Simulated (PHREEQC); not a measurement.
Predominance of Fe at 40 °C: total Fe 5e-06 mol/kgw, C(4) 0.00047, in an inert sodium salt; pH is set by adding NaOH or an inert acid, and the ionic strength runs from 0.10 to 0.56 mol/kgw over the map. No CO2 enters from the air. The second axis is pe, inside the stability field of water, with full redox equilibrium; C(-4) is shut off. The run lets Goethite, Siderite, Magnetite precipitate or redissolve, and no other solid.  Each point names the form that holds most of the Fe.

The numbers come from PHREEQC with the ion-association model, wateq4f.dat.

Question: Which form predominates at each of these points? (1) pH 2, pe 5 (Eh 0.31 V); (2) pH 1, pe 0 (Eh 0.00 V); (3) pH 9, pe -7 (Eh -0.43 V); (4) pH 9, pe -4 (Eh -0.25 V); (5) pH 13, pe -1 (Eh -0.06 V); (6) pH 7, pe 8 (Eh 0.50 V).

Answer: (1) Fe+2; (2) Fe+2; (3) Magnetite (solid); (4) Magnetite (solid); (5) Goethite (solid); (6) Goethite (solid).

Phases and species missing from the database can't appear, and slow reactions may keep a real system off this map. Constants without temperature data keep their 25 °C values here. Solid Fe(OH)2 and iron metal are not in the database.
